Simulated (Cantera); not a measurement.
An adiabatic, constant-volume homogeneous reactor starts with CH3OH : O2 : N2 : H2O = 1 : 0.75 : 2.82 : 0.41 (molar parts), at 1625 K and 1.00 bar.

Computed with Cantera and GRI-Mech 3.0 (53 species, 325 reactions). GRI-Mech 3.0 was tuned for natural gas; its chemistry of methanol as a main component is partial and can be far from experiment.

One state of this run: T (K) = 1625; P (bar) = 1.00; x CH3OH = 0.198; x O2 = 0.149; x H2O = 0.0832; x CH2CO = 9.44e-10; x C2H6 = 6.12e-7; x HCO = 5.25e-7; x H2O2 = 6.96e-5. x: mole fraction; the columns are a selection and need not sum to one.

Question: Which value of t (s) does it belong to?
A. 6.00e-5
B. 0.000900
C. 9.87e-6
D. 4.00e-6

Answer: C, 9.87e-6
